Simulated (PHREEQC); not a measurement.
Predominance of S at 10 °C: total S 0.0002 mol/kgw, in an inert sodium salt; pH is set by adding NaOH or an inert acid, and the ionic strength runs from 0.0016 to 0.12 mol/kgw over the map. No CO2 enters from the air. The second axis is pe, inside the stability field of water, with full redox equilibrium. The run lets Mirabilite, Sulfur precipitate or redissolve, and no other solid. The polysulfide entries of wateq4f.dat were taken out for this run. Each point names the form that holds most of the S.

Model: ion-association model, wateq4f.dat, run in PHREEQC.

Task: At pe = 17, how does the predominant form change with pH (grid from 1 to 4, step 1)?

Result: HSO4- at pH 1; SO4-2 at pH 2 to 4.

Task: At pe = 14, how does the predominant form change with pH (grid from 1 to 7, step 1)?

Result: HSO4- at pH 1; SO4-2 at pH 2 to 7.

Phases and species missing from the database can't appear, and slow reactions may keep a real system off this map. Away from 25 °C the constants follow the database's enthalpies or fits; those with neither stay at their 25 °C values.
